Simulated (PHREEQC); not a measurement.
A made-up water analysis in mmol/kgw, 25 °C, pH 6.44: Na 404; K 29.2; Ca 58.1; Mg 11.5; Cl 488; S(6) 31.8; Alkalinity (meq/kgw) 0.0416; Ba 0.02.

Cl is adjusted to close the charge balance.
Valence states are taken as typed.

Computed with PHREEQC (Pitzer model, pitzer.dat).

| Item | Result |
|---|---|
| ionic strength | 0.674 mol/kgw |
| activity of water | 0.983 |
| specific conductance | 47600 µS/cm |
| density | 1.022 g/cm³ |
| osmotic coefficient | 0.895 |

```
species  molality  activity   log γ
-------  --------  --------  ------
Cl-         0.509     0.320  -0.201
Na+         0.404     0.285  -0.152
Ca+2       0.0581    0.0129  -0.652
SO4-2      0.0318   0.00270  -1.071
K+         0.0292    0.0191  -0.185
Mg+2       0.0115   0.00284  -0.608
```

This is a speciation only: nothing precipitates in the calculation. Examples of supersaturated solids here: Barite, Gypsum. Others may be too.
